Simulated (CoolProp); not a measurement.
A single-stage vapour-compression cycle with the fluid: evaporating at 252.15 K (dew point), condensing at 279.15 K (bubble point), superheat 10 K, subcooling 0 K, compressor efficiency 0.75, no pressure losses. The same conditions are run with several fluids, on thermodynamics alone (safety and materials aside).

The numbers come from the reference Helmholtz-energy equation of state of each fluid (sulfur hexafluoride: Guder 2009; chlorine: Thol 2021; isobutane: Bücker 2006; R143a: Lemmon and Jacobsen 2000; R404A: Lemmon 2003; CF3OCH3 (HFE-143m): Akasaka 2012) in CoolProp. Blends and air are pseudo-pure fits.

Q: Rank sulfur hexafluoride, chlorine, isobutane, R143a, R404A, CF3OCH3 (HFE-143m) by cooling COP, highest first.

A: isobutane (6.35), CF3OCH3 (HFE-143m) (6.26), chlorine (6.15), R143a (6.08), R404A (5.92), sulfur hexafluoride (5.62)

```
fluid                pressure ratio  discharge temperature (K)  refrigerating effect (kJ/kg)  volumetric capacity (kJ/m³)
-------------------  --------------  -------------------------  ----------------------------  ---------------------------
sulfur hexafluoride            2.21                      292.7                          76.9                         3940
chlorine                       2.57                      351.8                           259                         1510
isobutane                      2.78                      297.3                           328                          624
R143a                          2.45                      301.0                           177                         2270
R404A                          2.54                      300.0                           155                         2180
CF3OCH3 (HFE-143m)             2.79                      299.5                           184                         1000
```
